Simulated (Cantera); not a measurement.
What does this Cantera script print?

```python
import numpy as np
import cantera as ct

gas_names = [...]  # 123 gases of nasa_gas.yaml made of C, H, O, Si
cond_names = """
    C(gr) C6H6(L) C7H8(L) C8H18(L),n-octa H2O(s) H2O(L) Si(cr) Si(L) SiC(b) SiO2(Lqz) SiO2(hqz) SiO2(L)
""".split()


# ... load() reads the species with a 1 bar reference pressure and builds the phases ...
atoms = {
    'SiC': {'Si': 1, 'C': 1},
    'O2': {'O': 2},
    'H2': {'H': 2},
    'CO2': {'C': 1, 'O': 2},
}
top_T = {'C(gr)': 4500, 'SiC(b)': 3050}  # K; cautious upper limits of use, not melting points


# ... equilibrate(T, P, feed) seeds the gas with the atoms and calls Mixture.equilibrate('TP', solver="vcs", rtol=1e-11, max_steps=5000) ...
results = []
P = 100000  # Pa
for T in [1673, 1723, 1773, 1823, 1873, 1923, 1973, 2023, 2073, 2123]:
    for m in [0.095, 0.32, 0.54, 0.76, 0.98, 1.2, 1.4, 1.6, 1.9, 2.1, 2.3, 2.5]:
        feed = {'SiC': 1, 'O2': 0.0072, 'H2': 18, 'CO2': m}  # mol
        mix = equilibrate(T, P, feed)
        results.append((T, P, feed, dict(zip(mix.species_names, mix.species_moles))))

for T, P, feed, n in results:
    print(f"{T:7g} {feed['CO2']:10.4g}  " + (" + ".join(c for c in cond_names if n.get(c, 0) > 1e-12) or "gas only"))
```

It prints:

```
   1673      0.095  SiC(b)
   1673       0.32  SiC(b) + SiO2(hqz)
   1673       0.54  SiC(b) + SiO2(hqz)
   1673       0.76  SiC(b) + SiO2(hqz)
   1673       0.98  SiC(b) + SiO2(hqz)
   1673        1.2  SiC(b) + SiO2(hqz)
   1673        1.4  SiC(b) + SiO2(hqz)
   1673        1.6  SiC(b) + SiO2(hqz)
   1673        1.9  SiC(b) + SiO2(hqz)
   1673        2.1  SiC(b) + SiO2(hqz)
   1673        2.3  SiC(b) + SiO2(hqz)
   1673        2.5  SiC(b) + SiO2(hqz)
   1723      0.095  SiC(b)
   1723       0.32  SiC(b) + SiO2(L)
   1723       0.54  SiC(b) + SiO2(L)
   1723       0.76  SiC(b) + SiO2(L)
   1723       0.98  SiC(b) + SiO2(L)
   1723        1.2  SiC(b) + SiO2(L)
   1723        1.4  SiC(b) + SiO2(L)
   1723        1.6  SiC(b) + SiO2(L)
   1723        1.9  SiC(b) + SiO2(L)
   1723        2.1  SiC(b) + SiO2(L)
   1723        2.3  SiC(b) + SiO2(L)
   1723        2.5  SiC(b) + SiO2(L)
   1773      0.095  SiC(b)
   1773       0.32  SiC(b)
   1773       0.54  SiC(b) + SiO2(L)
   1773       0.76  SiC(b) + SiO2(L)
   1773       0.98  SiC(b) + SiO2(L)
   1773        1.2  SiC(b) + SiO2(L)
   1773        1.4  SiC(b) + SiO2(L)
   1773        1.6  SiC(b) + SiO2(L)
   1773        1.9  SiC(b) + SiO2(L)
   1773        2.1  SiC(b) + SiO2(L)
   1773        2.3  SiC(b) + SiO2(L)
   1773        2.5  SiC(b) + SiO2(L)
   1823      0.095  SiC(b)
   1823       0.32  SiC(b)
   1823       0.54  SiC(b)
   1823       0.76  SiC(b)
   1823       0.98  SiC(b) + SiO2(L)
   1823        1.2  SiC(b) + SiO2(L)
   1823        1.4  SiC(b) + SiO2(L)
   1823        1.6  SiC(b) + SiO2(L)
   1823        1.9  SiC(b) + SiO2(L)
   1823        2.1  SiC(b) + SiO2(L)
   1823        2.3  SiC(b) + SiO2(L)
   1823        2.5  SiC(b) + SiO2(L)
   1873      0.095  SiC(b)
   1873       0.32  SiC(b)
   1873       0.54  SiC(b)
   1873       0.76  SiC(b)
   1873       0.98  SiC(b)
   1873        1.2  SiC(b)
   1873        1.4  SiC(b)
   1873        1.6  SiC(b)
   1873        1.9  SiC(b)
   1873        2.1  SiO2(L)
   1873        2.3  SiO2(L)
   1873        2.5  SiO2(L)
   1923      0.095  SiC(b)
   1923       0.32  SiC(b)
   1923       0.54  SiC(b)
   1923       0.76  SiC(b)
   1923       0.98  SiC(b)
   1923        1.2  SiC(b)
   1923        1.4  SiC(b)
   1923        1.6  SiC(b)
   1923        1.9  SiC(b)
   1923        2.1  SiO2(L)
   1923        2.3  SiO2(L)
   1923        2.5  SiO2(L)
   1973      0.095  SiC(b)
   1973       0.32  SiC(b)
   1973       0.54  SiC(b)
   1973       0.76  SiC(b)
   1973       0.98  SiC(b)
   1973        1.2  SiC(b)
   1973        1.4  SiC(b)
   1973        1.6  SiC(b)
   1973        1.9  SiC(b)
   1973        2.1  SiO2(L)
   1973        2.3  SiO2(L)
   1973        2.5  SiO2(L)
   2023      0.095  SiC(b)
   2023       0.32  SiC(b)
   2023       0.54  SiC(b)
   2023       0.76  SiC(b)
   2023       0.98  SiC(b)
   2023        1.2  SiC(b)
   2023        1.4  SiC(b)
   2023        1.6  SiC(b)
   2023        1.9  SiC(b)
   2023        2.1  SiO2(L)
   2023        2.3  SiO2(L)
   2023        2.5  SiO2(L)
   2073      0.095  SiC(b)
   2073       0.32  SiC(b)
   2073       0.54  SiC(b)
   2073       0.76  SiC(b)
   2073       0.98  SiC(b)
   2073        1.2  SiC(b)
   2073        1.4  SiC(b)
   2073        1.6  SiC(b)
   2073        1.9  SiC(b)
   2073        2.1  SiO2(L)
   2073        2.3  SiO2(L)
   2073        2.5  SiO2(L)
   2123      0.095  SiC(b)
   2123       0.32  SiC(b)
   2123       0.54  SiC(b)
   2123       0.76  SiC(b)
   2123       0.98  SiC(b)
   2123        1.2  SiC(b)
   2123        1.4  SiC(b)
   2123        1.6  SiC(b)
   2123        1.9  SiC(b)
   2123        2.1  gas only
   2123        2.3  SiO2(L)
   2123        2.5  SiO2(L)
```

Method: chemical equilibrium by Gibbs-energy minimisation in Cantera with the NASA 1993 tables (ideal gas, pure condensed phases). Mutual solubility and eutectic melting of coexisting phases are not modelled. The tables hold silica as quartz up to 1696 K and as liquid above; real silica turns to tridymite and cristobalite and melts near 1996 K.
